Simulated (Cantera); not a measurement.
**Dilute partial oxidation**

An isothermal, constant-pressure homogeneous reactor starts with C2H6 : O2 : N2 = 0.0067 : 0.046 : 1 (molar parts), at 1050 K and 750 Torr.

Cantera simulation using GRI-Mech 3.0 (53 species, 325 reactions); the numbers are that mechanism's predictions, not measurements. The temperature is held fixed by assumption; the heat of reaction is taken as removed at once.

| t (s) | x C2H6 | x O2 | x H2O2 | x N2O | x NO2 | x CH2O |
|---|---|---|---|---|---|---|
| 5.00e-6 | 0.00636 | 0.0437 | <1e-12 | <1e-12 | <1e-12 | <1e-12 |
| 3.84e-5 | 0.00636 | 0.0437 | <1e-12 | <1e-12 | <1e-12 | 5.04e-12 |
| 0.000294 | 0.00636 | 0.0437 | <1e-12 | <1e-12 | <1e-12 | 2.85e-10 |
| 0.00226 | 0.00636 | 0.0437 | 9.67e-11 | <1e-12 | <1e-12 | 1.49e-8 |
| 0.0173 | 0.00636 | 0.0437 | 1.11e-7 | 9.56e-12 | <1e-12 | 6.15e-7 |
| 0.133 | 0.00591 | 0.0435 | 1.40e-5 | 6.66e-10 | <1e-12 | 8.64e-6 |
| 1.02 | <1e-12 | 0.0214 | 5.81e-9 | 2.79e-7 | 3.33e-9 | <1e-12 |
| 7.82 | <1e-12 | 0.0214 | 8.97e-11 | 2.63e-7 | 2.42e-10 | <1e-12 |
| 60.0 | <1e-12 | 0.0214 | 2.80e-11 | 1.40e-7 | 8.32e-11 | <1e-12 |
x: mole fraction; the columns are a selection and need not sum to one.

Equilibrium at this temperature and pressure: C2H6 <1e-12, O2 0.0213, H2O2 1.44e-11, N2O 1.59e-9, NO2 2.28e-7, CH2O <1e-12 (gas phase only).
